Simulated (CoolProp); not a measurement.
The fluid at 256.45 K and 7.42 MPa flows at 17 m/s in a round tube of 10 mm bore and 45 µm roughness, fully developed (64/Re and Nu = 3.66 if laminar; Colebrook and Gnielinski if turbulent). The same conditions are run with several fluids, on thermodynamics alone (safety and materials aside).

The numbers come from the reference Helmholtz-energy equation of state of each fluid (CH2F2 (R32): Tillner-Roth 1997; n-heptane: Span 2003; R507A: Lemmon 2003; R236FA: Pan 2012; R1234yf: Lemmon 2022) in CoolProp. Blends and air are pseudo-pure fits.

Rank CH2F2 (R32), n-heptane, R507A, R236FA, R1234yf by Reynolds number, highest first.

CH2F2 (R32) (945000), R507A (811000), R1234yf (770000), R236FA (458000), n-heptane (173000)

| fluid | Darcy friction factor | pressure drop (Pa/m) | heat-transfer coefficient (W/(m² K)) | mass flow (kg/h) |
|---|---|---|---|---|
| CH2F2 (R32) | 0.0295 | 482000 | 81000 | 5430 |
| n-heptane | 0.0300 | 312000 | 23800 | 3460 |
| R507A | 0.0296 | 533000 | 46600 | 6000 |
| R236FA | 0.0296 | 648000 | 35100 | 7270 |
| R1234yf | 0.0296 | 534000 | 43100 | 6010 |

Transport values come from each fluid's own correlations; those of CH2F2 (R32), R236FA, R1234yf are estimates that may be off by 10 % or more.
